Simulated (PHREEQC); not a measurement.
Part of a PHREEQC output (ion-association model, wateq4f.dat) (species under 1e-09 mol/kgw left out):

```
Initial solution 1.

-----------------------------Solution composition------------------------------

	Elements           Molality       Moles

	C(4)              2.200e-01   2.200e-01
	Cs                1.650e-02   1.650e-02
	Na                4.400e-01   4.400e-01

----------------------------Description of solution----------------------------

                                       pH  =  12.214      Charge balance
                                       pe  =   4.000
                        Activity of water  =   0.990
                 Ionic strength (mol/kgw)  =   4.419e-01
                       Mass of water (kg)  =   1.000e+00
                 Total alkalinity (eq/kg)  =   4.565e-01
                       Total CO2 (mol/kg)  =   2.200e-01
                       Temperature (°C)  =  20.00
                  Electrical balance (eq)  =   3.882e-13
 Percent error, 100*(Cat-|An|)/(Cat+|An|)  =   0.00
                               Iterations  =  10
                                  Total H  = 1.110300e+02
                                  Total O  = 5.618327e+01

----------------------------Distribution of species----------------------------

                                               Log       Log       Log    mole V
   Species          Molality    Activity  Molality  Activity     Gamma  cm³/mol

   OH-             1.705e-02   1.099e-02    -1.768    -1.959    -0.191     (0)
   H2O             5.551e+01   9.902e-01     1.744    -0.004     0.000     18.05
C(4)          2.200e-01
   NaCO3-          1.170e-01   8.199e-02    -0.932    -1.086    -0.154     (0)
   CO3-2           1.024e-01   2.469e-02    -0.990    -1.607    -0.618     (0)
   HCO3-           5.117e-04   3.586e-04    -3.291    -3.445    -0.154     (0)
   NaHCO3          4.198e-05   4.647e-05    -4.377    -4.333     0.044     (0)
Cs            1.650e-02
   Cs+             1.650e-02   1.209e-02    -1.783    -1.917    -0.135     (0)
Na            4.400e-01
   Na+             3.229e-01   2.305e-01    -0.491    -0.637    -0.147     (0)
   NaCO3-          1.170e-01   8.199e-02    -0.932    -1.086    -0.154     (0)
   NaHCO3          4.198e-05   4.647e-05    -4.377    -4.333     0.044     (0)

------------------------------Saturation indices-------------------------------

  Phase               SI** log IAP   log K(293 K,   1 atm)

  CO2(g)           -7.87     -9.27   -1.41  CO2
  H2(g)           -32.43    -35.56   -3.13  H2
  H2O(g)           -1.65     -0.00    1.64  H2O
  Nahcolite        -3.49     -4.08   -0.59  NaHCO3
  Natron           -1.42     -2.93   -1.51  Na2CO3:10H2O
  O2(g)           -20.07    -22.92   -2.85  O2
  Thermonatrite    -3.05     -2.89    0.16  Na2CO3:H2O
  Trona            -6.40     -6.97   -0.57  NaHCO3:Na2CO3:2H2O

**For a gas, SI = log10(fugacity). Fugacity = pressure * phi / 1 atm.
  For ideal gases, phi = 1.
```

Question: What share of the Na does its main species hold, and what mean charge does dissolved Na carry?

Answer: Na+ holds 73 % of the Na; over all its species the charge per Na is 0.47.

No solid was allowed to form. Rows of some solids may be left out of the saturation table. The pe isn't typed and stays at its default of 4, so the indices of metals, sulfur and redox gases mean little.
